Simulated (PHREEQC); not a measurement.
Make-up at 25 °C: 8.1 mmol/kgw ZnSO4, 1.1 mmol/kgw LiOH and 3.1 mmol/kgw CsF. Closed to the air; pH follows from the charge balance.

Computed with PHREEQC (ion-association model, wateq4f.dat).

Problem. Give the saturation index SI = log(IAP/K) of Zn4(OH)6SO4 (Zn4(OH)6SO4), Zincite(c) (ZnO), Zn(OH)2-e (Zn(OH)2), Zn(OH)2-a (Zn(OH)2), before anything precipitates. Which could form?

Solution. Zn4(OH)6SO4 +6.95; Zincite(c) +2.33; Zn(OH)2-e +1.97; Zn(OH)2-a +1.02. Supersaturated: Zn4(OH)6SO4, Zincite(c), Zn(OH)2-e, Zn(OH)2-a. (pH 8.01.)
